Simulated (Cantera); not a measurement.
Charge: 1 mol HF, 0.016 mol SO2, 2.8 mol O2, equilibrated at 1223 K and 1.00 bar.

Equilibrium computed with Cantera from the NASA thermochemical tables; the gas is ideal and each condensed phase is pure. Candidate condensed phases: H2O, H2SO4, S; 43 gas species. Rates play no part.

Question: What is the equilibrium state?

Answer: 
| Property | Value |
|---|---|
| x(O2) | 0.734 |
| x(HF) | 0.262 |
| x(SO2) | 0.00351 |
| x(SO3) | 0.000644 |
| x(H2O) | 4.04e-5 |
| x(SO2F2) | 4.03e-5 |
| x(H2F2) | 1.45e-6 |
| gas amount | 3.815 mol |
| log10 activity of S(l) (absent) | -14.79 |
